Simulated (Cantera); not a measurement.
**Equilibrium for silicon oxide and oxynitride deposition: TEOS + H₂O**

Feed: 1 mol TEOS, 0.56 mol H₂O.

Method: chemical equilibrium by Gibbs-energy minimisation in Cantera with the NASA 1993 tables (ideal gas, pure condensed phases). Candidate condensed phases: C, C₆H₆, C₇H₈, C₈H₁₈, H₂O, Si, SiC, SiO₂; 123 gas species. The feed counts by its element totals alone. Mutual solubility and eutectic melting of coexisting phases are not modelled. The tables hold silica as quartz up to 1696 K and as liquid above; real silica turns to tridymite and cristobalite and melts near 1996 K. Gases not in the tables: Si(OH)₄. The numbers say what is thermodynamically allowed, not how fast it happens.

Stable condensed phases:

```
T in K \ P in Pa
              5     21     85    350   1400   5900  24000 100000
   1800       A      A      A      A      A      A      A      A
   1750       A      A      A      A      A      A      A      A
   1700       A      A      A      A      A      A      A      A
   1650       A      A      A      A      A      A      A      B
   1600       A      A      A      A      A      A      A      C
   1550       A      A      A      A      A      A      B      C
   1500       A      A      A      A      A      A      C      C
   1450       A      A      A      A      A      C      C      C
   1400       A      A      A      A      B      C      C      C
```

A: C + SiC; B: C + SiC + SiO₂; C: C + SiO₂.
